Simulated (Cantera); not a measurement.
Feed: 1 mol CH3SiH3, 0.43 mol C2H4, 820 mol H2.

These are equilibrium values from Cantera (NASA tables, ideal gas, pure condensed phases), not measurements of a reactor. Candidate condensed phases: C, C6H6, C7H8, C8H18, Si, SiC; 87 gas species. The feed counts by its element totals alone. Equilibrium is a limit: real reactors are often held back by kinetics, nucleation or transport.

Stable condensed phases, one row left out:

```
T in °C \ P in Pa
            100    240    560   1300   3200   7500  18000  42000 100000
   2027       A      A      A      A      A      A      A      B      B
   1977       A      A      A      A      A      A      B      B      B
   1927       A      A      A      A      A      B      B      B      B
   1877       A      A      A      A      B      B      B      B      B
   1827       A      A      A      B      B      B      B      B      B
   1777       C      C      B      B      B      B      B      B      B
   1727       C      D      B      B      B      B      B      B      B
   1627       D      D      D      D      D      D      D      D      B
```

A: gas only; B: SiC; C: C; D: C + SiC.

Task: Give the row for 1677 °C.

Result: 100: C; 240: C + SiC; 560: C + SiC; 1300: C + SiC; 3200: SiC; 7500: SiC; 18000: SiC; 42000: SiC; 100000: SiC.
